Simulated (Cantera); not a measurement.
Predominance diagram of Cr at 877 °C against the partial pressures of O₂ and N₂ (log10, bar). Cantera with NASA thermochemical tables; ideal gases at 1 bar, condensed phases pure. Candidates: Cr(s), CrN(s), Cr₂N(s), Cr₂O₃(s). Only these pure phases compete in this equilibrium. 

Which phase is stable at these pairs, and which metal-bearing vapour leads over it? (-4.2, -15.3); (-25.5, 0); (-23.4, -17); (-14.9, -11.9); (0, -10.2); (-27.6, -15.3); (-4.2, -17)


| log p(O₂) | log p(N₂) | phase | chief vapour | log p (bar) |
|---|---|---|---|---|
| -4.2 | -15.3 | Cr₂O₃(s) | CrO₃ | -12.3 |
| -25.5 | 0 | CrN(s) | Cr | -11.7 |
| -23.4 | -17 | Cr₂O₃(s) | Cr | -11.7 |
| -14.9 | -11.9 | Cr₂O₃(s) | CrO₂ | -17.4 |
| 0 | -10.2 | Cr₂O₃(s) | CrO₃ | -9.2 |
| -27.6 | -15.3 | Cr(s) | Cr | -10.4 |
| -4.2 | -17 | Cr₂O₃(s) | CrO₃ | -12.3 |
